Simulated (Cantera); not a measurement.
What does this Cantera script print?

```python
import numpy as np
import cantera as ct

gas_names = """
    C CCL CCL2 CCL3 CCL4 C2 C2CL2 C2CL4 C2CL6 C3 C4 C5 CL CL2 Si SiC SiC2 SiCL SiCL2 SiCL3 SiCL4 Si2
    Si2C Si3
""".split()
cond_names = """
    C(gr) Si(cr) Si(L) SiC(b)
""".split()


# ... load() reads the species with a 1 bar reference pressure and builds the phases ...
atoms = {
    'CCl4': {'C': 1, 'CL': 4},
    'Si': {'Si': 1},
}
top_T = {'C(gr)': 4500, 'SiC(b)': 3050}  # K; cautious upper limits of use, not melting points


# ... equilibrate(T, P, feed) seeds the gas with the atoms and calls Mixture.equilibrate('TP', solver="vcs", rtol=1e-11, max_steps=5000) ...
results = []
T = 923.15  # K
P = 13332.2  # Pa
for m in [0.044, 0.24, 0.44, 0.64, 0.84, 1, 1.2]:
    feed = {'CCl4': 1, 'Si': m}  # mol
    mix = equilibrate(T, P, feed)
    results.append((T, P, feed, dict(zip(mix.species_names, mix.species_moles))))
    x = sorted(zip(gas.X, gas.species_names), reverse=True)
    print(f"T = {T:g} K  P = {P:g} Pa  n(Si) = {m:g} mol  gas = {mix.phase_moles(0):.4g} mol")
    print("   x: " + "  ".join(f"{s} {v:.3e}" for v, s in x if v > 1e-06))
    print("   condensed (mol): " + ("  ".join(f"{mix.phase(i).name} {mix.phase_moles(i):.4g}"
          for i in range(1, mix.n_phases) if mix.phase_moles(i) > 1e-12) or "none"))
```

Output:

```
T = 923.15 K  P = 13332.2 Pa  n(Si) = 0.044 mol  gas = 1.952 mol
   x: CL2 9.750e-01  SiCL4 2.254e-02  CCL4 2.129e-03  CL 3.030e-04
   condensed (mol): C(gr) 0.9958
T = 923.15 K  P = 13332.2 Pa  n(Si) = 0.24 mol  gas = 1.757 mol
   x: CL2 8.615e-01  SiCL4 1.366e-01  CCL4 1.662e-03  CL 2.848e-04
   condensed (mol): C(gr) 0.9971
T = 923.15 K  P = 13332.2 Pa  n(Si) = 0.44 mol  gas = 1.558 mol
   x: CL2 7.163e-01  SiCL4 2.823e-01  CCL4 1.149e-03  CL 2.597e-04
   condensed (mol): C(gr) 0.9982
T = 923.15 K  P = 13332.2 Pa  n(Si) = 0.64 mol  gas = 1.359 mol
   x: CL2 5.283e-01  SiCL4 4.708e-01  CCL4 6.252e-04  CL 2.230e-04
   condensed (mol): C(gr) 0.9991
T = 923.15 K  P = 13332.2 Pa  n(Si) = 0.84 mol  gas = 1.16 mol
   x: SiCL4 7.242e-01  CL2 2.755e-01  CCL4 1.700e-04  CL 1.610e-04
   condensed (mol): C(gr) 0.9998
T = 923.15 K  P = 13332.2 Pa  n(Si) = 1 mol  gas = 1 mol
   x: SiCL4 1.000e+00
   condensed (mol): C(gr) 1
T = 923.15 K  P = 13332.2 Pa  n(Si) = 1.2 mol  gas = 1 mol
   x: SiCL4 9.996e-01  SiCL3 3.882e-04  SiCL2 6.063e-06
   condensed (mol): C(gr) 0.8001  SiC(b) 0.1999
```

Method: chemical equilibrium by Gibbs-energy minimisation in Cantera with the NASA 1993 tables (ideal gas, pure condensed phases). The tables' values for SiCl3 are old estimates; treat these amounts as uncertain. Gases not in the tables: chlorinated aromatics.
